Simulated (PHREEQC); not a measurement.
Predominance of Cu at 40 °C: total Cu 0.0001 mol/kgw, Cl 0.00032, in an inert sodium salt; pH is set by adding NaOH or an inert acid, and the ionic strength runs from 0.10 to 0.53 mol/kgw over the map. No CO2 enters from the air. The second axis is log10 of total C(4) in mol/kgw; Cu is present as Cu(2), under 0.21 atm of O2. The run lets Tenorite, Malachite, Atacamite precipitate or redissolve, and no other solid.  Each point names the form that holds most of the Cu.

Model: ion-association model, wateq4f.dat, run in PHREEQC.

```
log total C(4) | pH from 1 to 9 in steps of 0.67
    -1 | 1  1  1  1  1  1  1  4  3  3  3  3  2
  -1.5 | 1  1  1  1  1  1  1  3  3  3  3  2  2
    -2 | 1  1  1  1  1  1  1  3  3  3  2  2  2
  -2.5 | 1  1  1  1  1  1  1  1  3  3  2  2  2
    -3 | 1  1  1  1  1  1  1  1  3  2  2  2  2
  -3.5 | 1  1  1  1  1  1  1  1  2  2  2  2  2
    -4 | 1  1  1  1  1  1  1  1  2  2  2  2  2
  -4.5 | 1  1  1  1  1  1  1  1  2  2  2  2  2
    -5 | 1  1  1  1  1  1  1  1  2  2  2  2  2
  -5.5 | 1  1  1  1  1  1  1  1  2  2  2  2  2
    -6 | 1  1  1  1  1  1  1  1  2  2  2  2  2
  -6.5 | 1  1  1  1  1  1  1  1  2  2  2  2  2
    -7 | 1  1  1  1  1  1  1  1  2  2  2  2  2
```

Key: 1 = Cu+2, 2 = Tenorite (solid), 3 = Malachite (solid), 4 = CuHCO3+.

Phases and species missing from the database can't appear, and slow reactions may keep a real system off this map. Constants without temperature data keep their 25 °C values here.
